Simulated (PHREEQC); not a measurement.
## Metal-bearing waste water (model solution)

Dissolve 0.0028 mol Pb(NO3)2, 0.00041 mol CaCl2, 0.086 mol NaH2PO4 and 0.00025 mol NaCl per kg of water at 25 °C. Closed to the air; pH follows from the charge balance.

Equilibrium calculation in PHREEQC: ion-association model, wateq4f.dat.

No solid was allowed to form.

**Question.** What pH, ionic strength does the model give?

**Answer.** pH 4.48; ionic strength 0.0956 mol/kgw.

**Question.** In which forms is Cl present?

**Answer.** Cl- 96 %, PbCl+ 3.8 % of the Cl.

Examples of supersaturated solids here: Clpyromorphite, Hxypyromorphite. Others may be too. H3PO4, which wateq4f.dat lacks, is added to it with the constant of phreeqc.dat. The database has no phosphate complexes of Pb.
